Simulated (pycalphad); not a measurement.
Freezing of Al-Si alloys with rising Si

CALPHAD calculation (pycalphad, COST 507 light-alloy database (1999)), 1 atm. The database dates from 1999; later assessments differ in places, in temperatures and in the compounds included. Phase fractions are per mole of atoms.

Scheil-Gulliver runs (no diffusion in the solid, steps of 4 K) beside full equilibrium.

| alloy | liquidus (°C) | Scheil, half solid (°C) | Scheil, 80 % solid (°C) | Scheil, invariant end (°C) | liquid left at that end | equilibrium solidus (°C) |
|---|---|---|---|---|---|---|
| Al-20.44Si (wt.%) | 695 | at the invariant end | at the invariant end | 577 | 0.91 | 577 |
| Al-27.19Si (wt.%) | ___ | at the invariant end | at the invariant end | 577 | ___ | 577 |
| Al-40.56Si (wt.%) | 949 | at the invariant end | at the invariant end | 577 | 0.69 | 577 |
| Al-53.8Si (wt.%) | 1091 | at the invariant end | at the invariant end | 577 | 0.54 | 577 |
| Al-79.85Si (wt.%) | 1304 | 1144 | at the invariant end | 577 | 0.24 | 577 |

Problem. Fill in the missing entries.

Solution. 
- Al-27.19Si (wt.%), liquidus (°C): 785
- Al-27.19Si (wt.%), liquid left at that end: 0.84
